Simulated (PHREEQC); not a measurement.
Part of a PHREEQC output (ion-association model, phreeqc.dat) (species under 1e-09 mol/kgw left out):

```
Initial solution 1.

-----------------------------Solution composition------------------------------

	Elements           Molality       Moles

	C(4)              8.100e-03   8.100e-03
	Cl                3.900e-01   3.900e-01
	Li                3.900e-01   3.900e-01
	Na                8.258e-03   8.258e-03
	S(6)              7.900e-05   7.900e-05

----------------------------Description of solution----------------------------

                                       pH  =   8.009      Charge balance
                                       pe  =   4.000
    Specific Conductance (µS/cm,  25°C)  = 33393
                        Density (g/cm³)  =   1.00706
                               Volume (L)  =   1.01009
                        Activity of water  =   0.986
                 Ionic strength (mol/kgw)  =   3.984e-01
                       Mass of water (kg)  =   1.000e+00
                 Total alkalinity (eq/kg)  =   8.100e-03
                       Total CO2 (mol/kg)  =   8.100e-03
                       Temperature (°C)  =  25.00
                  Electrical balance (eq)  =   1.158e-16
 Percent error, 100*(Cat-|An|)/(Cat+|An|)  =   0.00
                               Iterations  =   8
                                  Total H  = 1.110203e+02
                                  Total O  = 5.553072e+01

----------------------------Distribution of species----------------------------

                                               Log       Log       Log    mole V
   Species          Molality    Activity  Molality  Activity     Gamma  cm³/mol

   OH-             1.565e-06   1.019e-06    -5.805    -5.992    -0.187     -3.11
   H+              1.270e-08   9.802e-09    -7.896    -8.009    -0.112      0.00
   H2O             5.551e+01   9.865e-01     1.744    -0.006     0.000     18.07
C(4)          8.100e-03
   HCO3-           7.859e-03   5.540e-03    -2.105    -2.257    -0.152     26.16
   CO2             1.129e-04   1.238e-04    -3.947    -3.907     0.040     34.43
   CO3-2           1.073e-04   2.650e-05    -3.969    -4.577    -0.607     -2.82
   NaHCO3          1.689e-05   1.851e-05    -4.772    -4.732     0.040      1.80
   NaCO3-          4.015e-06   2.933e-06    -5.396    -5.533    -0.136      1.40
Cl            3.900e-01
   Cl-             3.900e-01   2.595e-01    -0.409    -0.586    -0.177     18.62
Li            3.900e-01
   Li+             3.900e-01   2.803e-01    -0.409    -0.552    -0.143     -0.87
   LiSO4-          2.225e-05   1.546e-05    -4.653    -4.811    -0.158     (0)
Na            8.258e-03
   Na+             8.237e-03   5.943e-03    -2.084    -2.226    -0.142     -0.72
   NaHCO3          1.689e-05   1.851e-05    -4.772    -4.732     0.040      1.80
   NaCO3-          4.015e-06   2.933e-06    -5.396    -5.533    -0.136      1.40
   NaSO4-          5.341e-07   3.765e-07    -6.272    -6.424    -0.152     19.34
S(6)          7.900e-05
   SO4-2           5.622e-05   1.264e-05    -4.250    -4.898    -0.648     16.78
   LiSO4-          2.225e-05   1.546e-05    -4.653    -4.811    -0.158     (0)
   NaSO4-          5.341e-07   3.765e-07    -6.272    -6.424    -0.152     19.34

------------------------------Saturation indices-------------------------------

  Phase               SI** log IAP   log K(298 K,   1 atm)

  CO2(g)           -2.44     -3.91   -1.47  CO2
  H2(g)           -24.07    -27.17   -3.10  H2
  H2O(g)           -1.51     -0.01    1.50  H2O
  Halite           -4.38     -2.81    1.57  NaCl
  O2(g)           -35.16    -38.06   -2.89  O2

**For a gas, SI = log10(fugacity). Fugacity = pressure * phi / 1 atm.
  For ideal gases, phi = 1.
```

What share of the S does its main species hold, and what mean charge does dissolved S carry?

SO4-2 holds 71 % of the S; over all its species the charge per S is -1.71.

Precipitation was switched off in this run. Complexes and solids missing from the database can't appear. Rows of some solids may be left out of the saturation table. The pe isn't typed and stays at its default of 4, so the indices of metals, sulfur and redox gases mean little.
